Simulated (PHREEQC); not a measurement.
Part of a PHREEQC output (ion-association model, phreeqc.dat) (species under 1e-09 mol/kgw left out):

```
Initial solution 1.

-----------------------------Solution composition------------------------------

	Elements           Molality       Moles

	Na                6.400e-01   6.400e-01
	Si                4.950e-06   4.950e-06

----------------------------Description of solution----------------------------

                                       pH  =  14.139      Charge balance
                                       pe  =   4.000
    Specific Conductance (µS/cm,  10°C)  = 74637
                        Density (g/cm³)  =   1.02863
                               Volume (L)  =   0.99705
                        Activity of water  =   0.978
                 Ionic strength (mol/kgw)  =   6.400e-01
                       Mass of water (kg)  =   1.000e+00
                 Total alkalinity (eq/kg)  =   6.400e-01
                       Temperature (°C)  =  10.00
                  Electrical balance (eq)  =  -6.661e-16
 Percent error, 100*(Cat-|An|)/(Cat+|An|)  =  -0.00
                               Iterations  =  13
                                  Total H  = 1.116524e+02
                                  Total O  = 5.614623e+01

----------------------------Distribution of species----------------------------

                                               Log       Log       Log    mole V
   Species          Molality    Activity  Molality  Activity     Gamma  cm³/mol

   OH-             6.400e-01   3.963e-01    -0.194    -0.402    -0.208     -3.69
   H2O             5.551e+01   9.782e-01     1.744    -0.010     0.000     18.02
Na            6.400e-01
   Na+             6.400e-01   4.632e-01    -0.194    -0.334    -0.140     -1.39
Si            4.950e-06
   H2SiO4-2        4.475e-06   9.760e-07    -5.349    -6.011    -0.661     (0)
   H3SiO4-         4.751e-07   3.033e-07    -6.323    -6.518    -0.195     28.02

------------------------------Saturation indices-------------------------------

  Phase               SI** log IAP   log K(283 K,   1 atm)

  Chalcedony       -6.82    -10.56   -3.73  SiO2
  H2(g)           -36.30    -39.36   -3.05  H2
  H2O(g)           -1.92     -0.01    1.91  H2O
  O2(g)           -16.01    -18.78   -2.77  O2
  Quartz           -6.34    -10.56   -4.21  SiO2
  SiO2(a)          -7.71    -10.56   -2.84  SiO2

**For a gas, SI = log10(fugacity). Fugacity = pressure * phi / 1 atm.
  For ideal gases, phi = 1.
```

### Question
What share of the Si does its main species hold, and what mean charge does dissolved Si carry?

### Answer
H2SiO4-2 holds 90 % of the Si; over all its species the charge per Si is -1.90.

No solid was allowed to form. Complexes and solids missing from the database can't appear. Away from 25 °C the constants follow the database's enthalpies or fits; those with neither stay at their 25 °C values. Rows of some solids may be left out of the saturation table. The pe isn't typed and stays at its default of 4, so the indices of metals, sulfur and redox gases mean little. Solids whose constants lack an enthalpy keep their 25 °C log K in the table.
